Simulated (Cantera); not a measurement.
Feed: 1 mol CHF3, 0.031 mol HCl, 0.88 mol H2, at 0.100 bar.

Cantera equilibrium calculation (NASA polynomials, part measured and part estimated; ideal gas, pure solids and liquids). Candidate condensed phases: C, C6H6, C7H8, C8H18; 118 gas species. Gases not in the tables: C2F6 and larger saturated fluorocarbons. The numbers say what is thermodynamically allowed, not how fast it happens. All values below are at 1973 K.

Base state: HF 0.967, CF4 0.0163, Cl 0.00843, CF2 0.00359, HCl 0.00229, F 0.00175, CF3 0.000196, Cl2 1.61e-5 (mole fractions); condensed: C(graphite).

Question: What changes in the equilibrium state with this change: 0.039 mol CH4 added?

Answer: 
| species | before | after |
|---|---|---|
| HF | 0.967 | 0.983 |
| Cl | 0.00843 | 0.00741 |
| CF4 | 0.0163 | 0.00392 |
| CF2 | 0.00359 | 0.00176 |
| CClF3 | 1.33e-5 | 4.00e-6 |
| CF3 | 0.000196 | 6.72e-5 |
| F | 0.00175 | 0.00122 |
| Cl2 | 1.61e-5 | 1.24e-5 |
| HCl | 0.00229 | 0.00293 |
| C(graphite), mol | 0.942 | 1.02 |
